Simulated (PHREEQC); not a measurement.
Part of a PHREEQC output (ion-association model, phreeqc.dat) (species under 1e-09 mol/kgw left out):

```
Initial solution 1.

-----------------------------Solution composition------------------------------

	Elements           Molality       Moles

	Cl                1.400e-02   1.400e-02
	Mn(2)             8.600e-05   8.600e-05
	Na                1.400e-02   1.400e-02
	S(6)              9.909e-02   9.909e-02
	Zn                9.900e-02   9.900e-02

----------------------------Description of solution----------------------------

                                       pH  =   5.086      Charge balance
                                       pe  =   4.000
    Specific Conductance (µS/cm,  70°C)  = 17727
                        Density (g/cm³)  =   0.99371
                               Volume (L)  =   1.02325
                        Activity of water  =   0.997
                 Ionic strength (mol/kgw)  =   2.079e-01
                       Mass of water (kg)  =   1.000e+00
                 Total alkalinity (eq/kg)  =   4.179e-16
                       Temperature (°C)  =  70.00
                  Electrical balance (eq)  =  -2.126e-14
 Percent error, 100*(Cat-|An|)/(Cat+|An|)  =  -0.00
                               Iterations  =   8
                                  Total H  = 1.110125e+02
                                  Total O  = 5.590261e+01

----------------------------Distribution of species----------------------------

                                               Log       Log       Log    mole V
   Species          Molality    Activity  Molality  Activity     Gamma  cm³/mol

   H+              1.049e-05   8.197e-06    -4.979    -5.086    -0.107      0.00
   OH-             2.878e-08   1.965e-08    -7.541    -7.707    -0.166     -3.40
   H2O             5.551e+01   9.972e-01     1.744    -0.001     0.000     18.43
Cl            1.400e-02
   Cl-             1.174e-02   8.121e-03    -1.930    -2.090    -0.160     18.35
   ZnCl+           2.232e-03   1.552e-03    -2.651    -2.809    -0.158     12.04
   ZnCl2           1.473e-05   1.545e-05    -4.832    -4.811     0.021     48.52
   MnCl+           5.555e-07   3.987e-07    -6.255    -6.399    -0.144      1.44
   ZnOHCl          3.950e-07   4.143e-07    -6.403    -6.383     0.021     (0)
   ZnCl3-          2.559e-07   1.780e-07    -6.592    -6.750    -0.158     17.81
   ZnCl4-2         3.721e-09   9.876e-10    -8.429    -9.005    -0.576    150.70
   MnCl2           1.347e-09   1.413e-09    -8.870    -8.850     0.021     52.32
Mn(2)         8.600e-05
   MnSO4           4.459e-05   4.678e-05    -4.351    -4.330     0.021     10.44
   Mn+2            4.085e-05   1.205e-05    -4.389    -4.919    -0.530    -17.85
   MnCl+           5.555e-07   3.987e-07    -6.255    -6.399    -0.144      1.44
   MnCl2           1.347e-09   1.413e-09    -8.870    -8.850     0.021     52.32
   MnOH+           1.272e-09   9.127e-10    -8.896    -9.040    -0.144     (0)
Na            1.400e-02
   Na+             1.313e-02   9.522e-03    -1.882    -2.021    -0.139      0.42
   NaSO4-          8.722e-04   6.330e-04    -3.059    -3.199    -0.139     14.87
S(6)          9.909e-02
   SO4-2           3.976e-02   1.035e-02    -1.401    -1.985    -0.584     18.09
   ZnSO4           3.959e-02   4.153e-02    -1.402    -1.382     0.021     17.33
   Zn(SO4)2-2      9.389e-03   2.587e-03    -2.027    -2.587    -0.560     11.74
   NaSO4-          8.722e-04   6.330e-04    -3.059    -3.199    -0.139     14.87
   MnSO4           4.459e-05   4.678e-05    -4.351    -4.330     0.021     10.44
   HSO4-           3.521e-05   2.551e-05    -4.453    -4.593    -0.140     41.96
Zn            9.900e-02
   Zn+2            4.772e-02   1.267e-02    -1.321    -1.897    -0.576    -26.64
   ZnSO4           3.959e-02   4.153e-02    -1.402    -1.382     0.021     17.33
   Zn(SO4)2-2      9.389e-03   2.587e-03    -2.027    -2.587    -0.560     11.74
   ZnCl+           2.232e-03   1.552e-03    -2.651    -2.809    -0.158     12.04
   ZnOH+           4.526e-05   3.279e-05    -4.344    -4.484    -0.140     (0)
   ZnCl2           1.473e-05   1.545e-05    -4.832    -4.811     0.021     48.52
   ZnOHCl          3.950e-07   4.143e-07    -6.403    -6.383     0.021     (0)
   ZnCl3-          2.559e-07   1.780e-07    -6.592    -6.750    -0.158     17.81
   ZnCl4-2         3.721e-09   9.876e-10    -8.429    -9.005    -0.576    150.70
   Zn(OH)2         2.250e-09   2.360e-09    -8.648    -8.627     0.021     (0)

------------------------------Saturation indices-------------------------------

  Phase               SI** log IAP   log K(343 K,   1 atm)

  H2(g)           -18.36    -21.49   -3.14  H2
  H2O(g)           -0.52     -0.00    0.51  H2O
  Halite           -5.71     -4.11    1.60  NaCl
  Hausmannite     -17.43     33.93   51.36  Mn3O4
  Manganite       -11.00     14.34   25.34  MnOOH
  O2(g)           -33.69    -36.78   -3.09  O2
  Pyrochroite      -9.95      5.25   15.20  Mn(OH)2
  Pyrolusite      -11.70     23.42   35.12  MnO2:H2O
  Zn(OH)2(e)       -3.23      8.27   11.50  Zn(OH)2

**For a gas, SI = log10(fugacity). Fugacity = pressure * phi / 1 atm.
  For ideal gases, phi = 1.
```

Question: What share of the Cl does its main species hold, and what mean charge does dissolved Cl carry?

Answer: Cl- holds 84 % of the Cl; over all its species the charge per Cl is -0.68.

No solid was allowed to form. Away from 25 °C the constants follow the database's enthalpies or fits; those with neither stay at their 25 °C values. Rows of some solids may be left out of the saturation table. The pe isn't typed and stays at its default of 4, so the indices of metals, sulfur and redox gases mean little. The printed conductance leaves out ions that have no diffusion coefficient in the database. Solids whose constants lack an enthalpy keep their 25 °C log K in the table.
